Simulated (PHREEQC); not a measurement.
Part of a PHREEQC output (ion-association model, phreeqc.dat) (species under 1e-09 mol/kgw left out):

```
Initial solution 1.

-----------------------------Solution composition------------------------------

	Elements           Molality       Moles

	Cl                9.600e-02   9.600e-02
	F                 5.515e-01   5.515e-01
	Si                5.700e-05   5.700e-05
	Tma               1.500e-03   1.500e-03

----------------------------Description of solution----------------------------

                                       pH  =   1.059      Charge balance
                                       pe  =   4.000
    Specific Conductance (µS/cm,  46°C)  = 56186
                        Density (g/cm³)  =   0.99542
                               Volume (L)  =   1.01932
                        Activity of water  =   0.987
                 Ionic strength (mol/kgw)  =   1.084e-01
                       Mass of water (kg)  =   1.000e+00
                 Total alkalinity (eq/kg)  =  -6.460e-01
                       Temperature (°C)  =  46.00
                  Electrical balance (eq)  =  -3.534e-17
 Percent error, 100*(Cat-|An|)/(Cat+|An|)  =  -0.00
                               Iterations  =  15
                                  Total H  = 1.116582e+02
                                  Total O  = 5.550622e+01

----------------------------Distribution of species----------------------------

                                               Log       Log       Log    mole V
   Species          Molality    Activity  Molality  Activity     Gamma  cm³/mol

   H+              1.069e-01   8.727e-02    -0.971    -1.059    -0.088      0.00
   H2O             5.551e+01   9.873e-01     1.744    -0.006     0.000     18.20
Cl            9.600e-02
   Cl-             9.600e-02   7.229e-02    -1.018    -1.141    -0.123     18.60
F             5.515e-01
   HF              5.304e-01   5.438e-01    -0.275    -0.265     0.011     13.23
   HF2-            8.508e-03   6.542e-03    -2.070    -2.184    -0.114     22.93
   F-              3.750e-03   2.804e-03    -2.426    -2.552    -0.126     -1.09
   SiF6-2          5.700e-05   2.015e-05    -4.244    -4.696    -0.452     44.49
Si            5.700e-05
   SiF6-2          5.700e-05   2.015e-05    -4.244    -4.696    -0.452     44.49
Tma           1.500e-03
   Tma+            1.500e-03   1.134e-03    -2.824    -2.945    -0.121     (0)

------------------------------Saturation indices-------------------------------

  Phase               SI** log IAP   log K(319 K,   1 atm)

  Chalcedony      -11.23    -14.55   -3.32  SiO2
  H2(g)           -10.22    -13.35   -3.13  H2
  H2O(g)           -1.01     -0.01    1.00  H2O
  O2(g)           -56.34    -59.35   -3.01  O2
  Quartz          -10.86    -14.55   -3.69  SiO2
  SiO2(a)         -12.00    -14.55   -2.55  SiO2

**For a gas, SI = log10(fugacity). Fugacity = pressure * phi / 1 atm.
  For ideal gases, phi = 1.
```

Task: What share of the F does its main species hold, and what mean charge does dissolved F carry?

Result: HF holds 96 % of the F; over all its species the charge per F is -0.02.

No solid was allowed to form. Complexes and solids missing from the database can't appear. (CH3)4N+ isn't in the database: it is added as a free cation with an ion size of 4 Å. Constants without temperature data keep their 25 °C values here. SiF6-2 is the database's only silicon fluoride. Rows of some solids may be left out of the saturation table. The pe isn't typed and stays at its default of 4, so the indices of metals, sulfur and redox gases mean little. The printed conductance leaves out ions that have no diffusion coefficient in the database. Solids whose constants lack an enthalpy keep their 25 °C log K in the table.
